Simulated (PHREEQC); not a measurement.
PHREEQC input (ion-association model, wateq4f.dat):

```
SOLUTION_MASTER_SPECIES
  An  An-  0  An  62.0  # stands for a non-complexing anion
SOLUTION_SPECIES
  An- = An-
    -log_k 0
    -gamma 3.0 0
PHASES
  Fix_H+
    H+ = H+
    -log_k 0
SOLUTION 1
  temp 25
  units mmol/kgw
  pH 7 charge
  S(6) 0.0042
  Cu(2) 0.0042
  Cl 0.089
  Ba 0.0015
  Cd 0.043
  Na 5
  An 5
END
SELECTED_OUTPUT 1
  -reset false
  -pH true
  -pe true
  -ionic_strength true
  -water true
  -totals Ba Cd Cl Cu Na S Cu(1) Cu(2) S(-2) S(6)
  -molalities Hfo_wOH Hfo_wOH2+ Hfo_wO- Hfo_sOH Hfo_sOH2+ Hfo_sO- Hfo_sOCd+ Hfo_wOCd+ Hfo_sOCu+ Hfo_wOCu+
    Hfo_wSO4- Hfo_wOHSO4-2 Hfo_sOHBa+2 Hfo_wOBa+
  -saturation_indices Barite Cu(OH)2 Brochantite Antlerite Atacamite Cd(OH)2 CdOHCl Halite Mirabilite Chalcanthite
USER_PUNCH 1
  -headings sigma psi
  10 PUNCH EDL("sigma", "Hfo"), EDL("psi", "Hfo")
PRINT
  -reset false
USE solution 1
SURFACE 1
  Hfo_wOH 0.000137079 600 0.061
  Hfo_sOH 3.42697e-06
EQUILIBRIUM_PHASES 1
  Fix_H+ -4 HAn 10
    -force_equality true
  O2(g) -0.68 10
END
# ... the last block is repeated for the other 12 points of pH, with NaOH or the acid as the point needs
```

Selected output (columns that matter, 12 of 13 rows; pH added in front):

```
pH	mu	Ba	Cd	Cu	Na	S	si_Barite	si_Cu(OH)2	si_Brochantite	si_Antlerite	si_Atacamite	si_Cd(OH)2	si_CdOHCl	si_Halite
4	0.0052855	1.5e-06	4.2999e-05	4.1729e-06	0.005	3.7057e-09	-4.5643	-6.1496	-21.956	-17.397	-10.445	-10.154	-8.1104	-8.0025
4.67	0.005188	1.5e-06	4.2988e-05	3.8434e-06	0.005	2.0327e-08	-3.8203	-4.8444	-17.333	-14.078	-8.5044	-8.8134	-7.4391	-8.002
5.33	0.0051567	1.5e-06	4.289e-05	2.2026e-06	0.005	1.4585e-07	-2.9632	-3.7667	-13.485	-11.309	-7.009	-7.494	-6.7796	-8.0018
6	0.0051412	1.5e-06	4.2282e-05	4.7826e-07	0.005	1.0407e-06	-2.1093	-3.0989	-11.3	-9.7913	-6.3433	-6.1601	-6.1157	-8.0017
6.67	0.0051356	1.4999e-06	3.9998e-05	7.9945e-08	0.0050044	3.1957e-06	-1.622	-2.6647	-10.416	-9.3413	-6.1449	-4.8444	-5.4699	-8.0012
7.33	0.0051329	1.4999e-06	3.2702e-05	4.655e-08	0.0050249	4.0687e-06	-1.5167	-2.358	-10.403	-9.6356	-6.1911	-3.6124	-4.8976	-7.9992
8.67	0.0051103	1.4987e-06	2.8616e-06	3.0142e-07	0.0050931	4.1975e-06	-1.5011	-1.4809	-9.5598	-9.6689	-5.7761	-2.0034	-4.6277	-7.9923
9.33	0.0051269	1.4825e-06	2.3643e-07	4.1874e-07	0.0051185	4.1998e-06	-1.5058	-1.3377	-10.307	-10.559	-6.1496	-1.8172	-5.1014	-7.9901
10	0.0052131	1.2487e-06	2.3519e-08	5.1058e-07	0.0052075	4.2e-06	-1.5825	-1.2517	-11.304	-11.642	-6.6479	-1.7179	-5.6723	-7.9832
10.67	0.0056141	3.9543e-07	9.2041e-09	7.2697e-07	0.0056136	4.2e-06	-2.0916	-1.0993	-12.039	-12.53	-7.0142	-1.5382	-6.1639	-7.9528
11.33	0.0074574	5.5037e-08	1.3369e-08	1.2702e-06	0.0074627	4.2e-06	-2.9886	-0.8618	-12.43	-13.158	-7.2041	-1.2271	-6.5176	-7.8387
12	0.016532	1.8586e-08	7.9423e-08	3.0725e-06	0.016547	4.2e-06	-3.6025	-0.5078	-12.426	-13.508	-7.1829	-0.4598	-6.4371	-7.5256
```

Species that the database lacks are ignored. The database's constant for dissolved Cu(OH)2 is higher than later reviews accept.
